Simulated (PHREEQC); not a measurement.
Part of a PHREEQC output (ion-association model, phreeqc.dat) (species under 1e-09 mol/kgw left out):

```
Initial solution 1.

-----------------------------Solution composition------------------------------

	Elements           Molality       Moles

	C(4)              9.150e-03   9.150e-03
	K                 1.830e-02   1.830e-02
	Si                1.500e-06   1.500e-06

----------------------------Description of solution----------------------------

                                       pH  =  11.095      Charge balance
                                       pe  =   4.000
    Specific Conductance (µS/cm,  20°C)  = 2109
                        Density (g/cm³)  =   0.99934
                               Volume (L)  =   1.00194
                        Activity of water  =   1.000
                 Ionic strength (mol/kgw)  =   2.645e-02
                       Mass of water (kg)  =   1.000e+00
                 Total alkalinity (eq/kg)  =   1.830e-02
                       Total CO2 (mol/kg)  =   9.150e-03
                       Temperature (°C)  =  20.00
                  Electrical balance (eq)  =  -1.746e-12
 Percent error, 100*(Cat-|An|)/(Cat+|An|)  =  -0.00
                               Iterations  =   8
                                  Total H  = 1.110144e+02
                                  Total O  = 5.553467e+01

----------------------------Distribution of species----------------------------

                                               Log       Log       Log    mole V
   Species          Molality    Activity  Molality  Activity     Gamma  cm³/mol

   OH-             9.989e-04   8.515e-04    -3.000    -3.070    -0.069     -4.18
   H2O             5.551e+01   9.995e-01     1.744    -0.000     0.000     18.05
C(4)          9.150e-03
   CO3-2           8.150e-03   4.525e-03    -2.089    -2.344    -0.255     -5.25
   HCO3-           1.000e-03   8.635e-04    -3.000    -3.064    -0.064     24.46
   CO2             1.662e-08   1.672e-08    -7.779    -7.777     0.003     34.19
K             1.830e-02
   K+              1.830e-02   1.561e-02    -1.738    -1.806    -0.069      8.94
Si            1.500e-06
   H3SiO4-         1.409e-06   1.205e-06    -5.851    -5.919    -0.068     27.95
   H4SiO4          7.813e-08   7.860e-08    -7.107    -7.105     0.003     52.53
   H2SiO4-2        1.314e-08   7.294e-09    -7.882    -8.137    -0.255     (0)

------------------------------Saturation indices-------------------------------

  Phase               SI** log IAP   log K(293 K,   1 atm)

  Chalcedony       -3.49     -7.10   -3.61  SiO2
  CO2(g)           -6.37     -7.78   -1.41  CO2
  H2(g)           -30.23    -33.32   -3.09  H2
  H2O(g)           -1.63     -0.00    1.63  H2O
  O2(g)           -24.53    -27.39   -2.85  O2
  Quartz           -3.05     -7.10   -4.06  SiO2
  SiO2(a)          -4.35     -7.10   -2.75  SiO2

**For a gas, SI = log10(fugacity). Fugacity = pressure * phi / 1 atm.
  For ideal gases, phi = 1.
```

What share of the Si does its main species hold, and what mean charge does dissolved Si carry?

H3SiO4- holds 94 % of the Si; over all its species the charge per Si is -0.96.

Precipitation was switched off in this run. Rows of some solids may be left out of the saturation table. The pe isn't typed and stays at its default of 4, so the indices of metals, sulfur and redox gases mean little.
